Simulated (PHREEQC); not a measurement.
Part of a PHREEQC output (ion-association model, phreeqc.dat) (species under 1e-09 mol/kgw left out):

```
Initial solution 1.

-----------------------------Solution composition------------------------------

	Elements           Molality       Moles

	Na                7.200e-01   7.200e-01
	S(6)              6.200e-01   6.200e-01
	Zn                1.400e-01   1.400e-01

----------------------------Description of solution----------------------------

                                       pH  =   1.329      Charge balance
                                       pe  =   4.000
    Specific Conductance (µS/cm,  25°C)  = 54970
                        Density (g/cm³)  =   1.06820
                               Volume (L)  =   1.01620
                        Activity of water  =   0.978
                 Ionic strength (mol/kgw)  =   1.080e+00
                       Mass of water (kg)  =   1.000e+00
                 Total alkalinity (eq/kg)  =  -2.400e-01
                       Temperature (°C)  =  25.00
                  Electrical balance (eq)  =   1.922e-13
 Percent error, 100*(Cat-|An|)/(Cat+|An|)  =   0.00
                               Iterations  =  24
                                  Total H  = 1.112524e+02
                                  Total O  = 5.798622e+01

----------------------------Distribution of species----------------------------

                                               Log       Log       Log    mole V
   Species          Molality    Activity  Molality  Activity     Gamma  cm³/mol

   H+              6.324e-02   4.686e-02    -1.199    -1.329    -0.130      0.00
   H2O             5.551e+01   9.777e-01     1.744    -0.010     0.000     18.07
Na            7.200e-01
   Na+             6.118e-01   4.505e-01    -0.213    -0.346    -0.133     -0.26
   NaSO4-          1.082e-01   7.043e-02    -0.966    -1.152    -0.186     23.38
S(6)          6.200e-01
   SO4-2           2.092e-01   3.120e-02    -0.679    -1.506    -0.826     18.32
   HSO4-           1.768e-01   1.421e-01    -0.753    -0.847    -0.095     41.13
   NaSO4-          1.082e-01   7.043e-02    -0.966    -1.152    -0.186     23.38
   ZnSO4           4.926e-02   6.316e-02    -1.308    -1.200     0.108     21.71
   Zn(SO4)2-2      3.831e-02   1.602e-02    -1.417    -1.795    -0.379     -1.30
Zn            1.400e-01
   Zn+2            5.243e-02   8.637e-03    -1.280    -2.064    -0.783    -23.93
   ZnSO4           4.926e-02   6.316e-02    -1.308    -1.200     0.108     21.71
   Zn(SO4)2-2      3.831e-02   1.602e-02    -1.417    -1.795    -0.379     -1.30

------------------------------Saturation indices-------------------------------

  Phase               SI** log IAP   log K(298 K,   1 atm)

  H2(g)           -10.71    -13.81   -3.10  H2
  H2O(g)           -1.51     -0.01    1.50  H2O
  O2(g)           -61.89    -64.78   -2.89  O2
  Zn(OH)2(e)      -10.92      0.58   11.50  Zn(OH)2

**For a gas, SI = log10(fugacity). Fugacity = pressure * phi / 1 atm.
  For ideal gases, phi = 1.
```

Task: What share of the Zn does its main species hold, and what mean charge does dissolved Zn carry?

Result: Zn+2 holds 37 % of the Zn; over all its species the charge per Zn is 0.20.

No solid was allowed to form. Ionic strength above about 0.7 mol/kgw puts this run outside the model's range. Complexes and solids missing from the database can't appear. Rows of some solids may be left out of the saturation table. The pe isn't typed and stays at its default of 4, so the indices of metals, sulfur and redox gases mean little. The printed conductance leaves out ions that have no diffusion coefficient in the database.
